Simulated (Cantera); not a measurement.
Feed: 1 mol Si, 2 mol HBr, 0.74 mol N2, equilibrated at 873 K and 0.650 bar.

Method: chemical equilibrium by Gibbs-energy minimisation in Cantera with the NASA 1993 tables (ideal gas, pure condensed phases). Candidate condensed phases: Br2, Si, Si3N4; 28 gas species. N2 is the only nitrogen source here; it is nearly inert below about 1500 K, so the nitride shown seldom forms there in practice. Rates play no part.

Base state: HBr 0.516, H2 0.244, SiBr4 0.122, N2 0.118, SiHBr3 6.93e-5, NH3 4.08e-5 (mole fractions); condensed: Si3N4(s).

**Question.** What changes in the equilibrium state with this change: temperature from 873 K to 1625 K?

**Answer.** 
```
species         before    after
-------------  -------  -------
HBr              0.516    0.475
H2               0.244    0.224
N2               0.118    0.139
SiBr2          3.70e-9   0.0811
SiBr4            0.122   0.0547
SiBr3          7.73e-7   0.0187
H                <1e-9  4.14e-5
Br             3.51e-7  0.00570
Si3N4(s), mol    0.252    0.220
```
The tables' values for SiBr3 are old estimates; treat these amounts as uncertain.
